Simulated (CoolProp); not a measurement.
The fluid at 298.15 K and 1.62 MPa flows at 4.3 m/s in a round tube of 2 mm bore and 1.5 µm roughness, fully developed (64/Re and Nu = 3.66 if laminar; Colebrook and Gnielinski if turbulent). The same conditions are run with several fluids, on thermodynamics alone (safety and materials aside).

Model: reference Helmholtz-energy equation of state of each fluid (C3F8 (R218): Lemmon 2006; p-xylene: Zhou 2012; n-dodecane: Lemmon 2004; ammonia: Gao 2020; propylene: Lemmon 2013), in CoolProp.

Q: Rank C3F8 (R218), p-xylene, n-dodecane, ammonia, propylene by Reynolds number, highest first.

A: C3F8 (R218) (66400), propylene (45500), ammonia (39200), p-xylene (12000), n-dodecane (4640)

| fluid | Darcy friction factor | pressure drop (Pa/m) | heat-transfer coefficient (W/(m² K)) | mass flow (kg/h) |
|---|---|---|---|---|
| C3F8 (R218) | 0.0224 | 138000 | 8650 | 65.0 |
| p-xylene | 0.0307 | 122000 | 6480 | 41.7 |
| n-dodecane | 0.0390 | 135000 | 3780 | 36.3 |
| ammonia | 0.0242 | 67600 | 32300 | 29.4 |
| propylene | 0.0237 | 55500 | 11100 | 24.7 |

Transport values come from each fluid's own correlations; those of C3F8 (R218), propylene are estimates that may be off by 10 % or more.
